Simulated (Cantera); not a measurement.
Charge: 1 mol CF4, 5.1 mol H2, held at 7.50 Torr.

These are equilibrium values from Cantera (NASA tables, ideal gas, pure condensed phases), not measurements of a reactor. Candidate condensed phases: C, C6H6, C7H8, C8H18; 95 gas species. Equilibrium is a limit: real reactors are often held back by kinetics, nucleation or transport. All values below are at 2200 °C.

Base state: HF 0.526, H2 0.340, H 0.130, C2H2 (acetylene) 0.00328, F 0.000392, C2H 8.50e-5, C3 3.25e-5, C4H2 1.30e-5 (mole fractions); condensed: C(graphite).

### Question
What changes in the equilibrium state with this change: H2 from 5.1 to 0.57 mol?

### Answer
```
species             before    after
----------------  --------  -------
F                 0.000392    0.401
HF                   0.526    0.356
CF2                2.11e-7    0.221
H2                   0.340  1.48e-7
H                    0.130  8.59e-5
CF                 1.18e-5   0.0120
CF4                  <1e-9  0.00727
CF3                  <1e-9  0.00300
C2H2 (acetylene)   0.00328  1.43e-9
C2F2                 <1e-9  2.03e-5
C4H2               1.30e-5    <1e-9
C(graphite), mol     0.947    0.220
```
Gases not in the tables: C2F6 and larger saturated fluorocarbons.
